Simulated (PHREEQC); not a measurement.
Part of a PHREEQC output (ion-association model, phreeqc.dat) (species under 1e-09 mol/kgw left out):

```
Initial solution 1.

-----------------------------Solution composition------------------------------

	Elements           Molality       Moles

	K                 3.800e-02   3.800e-02
	Na                4.400e-02   4.400e-02
	Si                1.900e-02   1.900e-02

----------------------------Description of solution----------------------------

                                       pH  =  12.594      Charge balance
                                       pe  =   4.000
    Specific Conductance (µS/cm,  25°C)  = 13547
                        Density (g/cm³)  =   1.00626
                               Volume (L)  =   0.99900
                        Activity of water  =   0.997
                 Ionic strength (mol/kgw)  =   8.898e-02
                       Mass of water (kg)  =   1.000e+00
                 Total alkalinity (eq/kg)  =   8.200e-02
                       Temperature (°C)  =  25.00
                           Pressure (atm)  = 100.00
                  Electrical balance (eq)  =  -3.176e-11
 Percent error, 100*(Cat-|An|)/(Cat+|An|)  =  -0.00
                               Iterations  =   9
                                  Total H  = 1.111185e+02
                                  Total O  = 5.563826e+01

----------------------------Distribution of species----------------------------

                                               Log       Log       Log    mole V
   Species          Molality    Activity  Molality  Activity     Gamma  cm³/mol

   OH-             5.604e-02   4.323e-02    -1.252    -1.364    -0.113     -3.41
   H2O             5.551e+01   9.973e-01     1.744    -0.001     0.000     17.99
K             3.800e-02
   K+              3.800e-02   2.940e-02    -1.420    -1.532    -0.111      9.55
Na            4.400e-02
   Na+             4.400e-02   3.488e-02    -1.357    -1.457    -0.101     -0.80
Si            1.900e-02
   H3SiO4-         1.201e-02   9.349e-03    -1.920    -2.029    -0.109     28.48
   H2SiO4-2        6.976e-03   2.802e-03    -2.156    -2.552    -0.396     (0)
   H4SiO4          1.437e-05   1.467e-05    -4.843    -4.834     0.009     52.21

------------------------------Saturation indices-------------------------------

  Phase               SI** log IAP   log K(298 K, 100 atm)

  Chalcedony       -1.29     -4.83   -3.54  SiO2
  H2(g)           -33.24    -36.39   -3.15  H2
  H2O(g)           -1.47     -0.00    1.47  H2O
  O2(g)           -16.75    -19.70   -2.95  O2
  Quartz           -0.86     -4.83   -3.97  SiO2
  SiO2(a)          -2.09     -4.83   -2.74  SiO2

**For a gas, SI = log10(fugacity). Fugacity = pressure * phi / 1 atm.
  For ideal gases, phi = 1.
```

Question: What share of the Si does its main species hold, and what mean charge does dissolved Si carry?

Answer: H3SiO4- holds 63 % of the Si; over all its species the charge per Si is -1.37.

Precipitation was switched off in this run. Complexes and solids missing from the database can't appear. Under pressure, the constants of complexes without a molar volume in the database are unreliable. Rows of some solids may be left out of the saturation table. The pe isn't typed and stays at its default of 4, so the indices of metals, sulfur and redox gases mean little. The printed conductance leaves out ions that have no diffusion coefficient in the database. Solids without a molar volume get a wrong pressure term in the table.
